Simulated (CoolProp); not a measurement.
R1234ze(E) at 270.19 K and 0.0573 MPa flows at 0.95 m/s in a round tube of 1 mm bore and 15 µm roughness, fully developed (64/Re and Nu = 3.66 if laminar; Colebrook and Gnielinski if turbulent). Each further row changes one setting.

Computed with CoolProp (reference Helmholtz-energy equation of state, Thol 2016).

| case | Reynolds number | Darcy friction factor | pressure drop (Pa/m) | heat-transfer coefficient (W/(m² K)) | mass flow (kg/h) |
|---|---|---|---|---|---|
| as stated | ___ | 0.254 | 339 | 42.1 | ___ |
| velocity 1.9 m/s | 504 | 0.127 | 679 | 42.1 | ___ |
| diameter 2 mm | 504 | 0.127 | 84.9 | 21.1 | ___ |

Task: Some entries are withheld; supply them.

Result: 
- as stated, Reynolds number: 252
- as stated, mass flow (kg/h): 0.00796
- velocity 1.9 m/s, mass flow (kg/h): 0.0159
- diameter 2 mm, mass flow (kg/h): 0.0318

Viscosity comes from a separate model (Bell 2016), an estimate that may be off by 10 % or more. Thermal conductivity comes from a separate model (Perkins 2011).
